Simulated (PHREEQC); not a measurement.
A solution holds 140 mmol/kgw NH3 and 11 mmol/kgw NaAlO2, at 35 °C. It is in equilibrium with CO2 at log p = 0 (atm). Otherwise closed; pH follows from the charge balance.

All values are PHREEQC results (ion-association model, wateq4f.dat), not measurements.

**Question.** Give the saturation index SI = log(IAP/K) of Gibbsite (Al(OH)3), Nahcolite (NaHCO3), Boehmite (AlOOH), Al(OH)3(a) (Al(OH)3), before anything precipitates. Which could form?

**Answer.** Gibbsite +5.07; Nahcolite -2.62; Boehmite +4.73; Al(OH)3(a) +2.47. Supersaturated: Gibbsite, Boehmite, Al(OH)3(a). (pH 6.91.)

Carbamate, which ammonia and carbonate form, is missing from the database.
